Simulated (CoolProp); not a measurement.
20 sccm (0 °C, 1 atm) of nitrogen bubbles through liquid isopentane at 277.5 K and leaves saturated at a total pressure of 0.15 MPa (ideal gas phase). Each further row changes one setting.

Values from CoolProp's reference Helmholtz-energy equation of state, Lemmon 2006. It is a short technical equation, of lower accuracy than the large ones.

| case | vapour pressure (kPa) | mole fraction of vapour | delivery (mg/min) | delivery (sccm) | change of delivery for a bath 1 K warmer (%) |
|---|---|---|---|---|---|
| as stated | 41.6 | 0.277 | 24.7 | ___ | 6.0 |
| bath temperature 282.5 K | ___ | 0.340 | ___ | 10.3 | 6.3 |
| total pressure 0.3 MPa | 41.6 | 0.139 | 10.4 | 3.22 | ___ |

### Question
Some entries are withheld; supply them.

### Answer

- as stated, delivery (sccm): 7.66
- bath temperature 282.5 K, vapour pressure (kPa): 51.0
- bath temperature 282.5 K, delivery (mg/min): 33.1
- total pressure 0.3 MPa, change of delivery for a bath 1 K warmer (%): 5.0
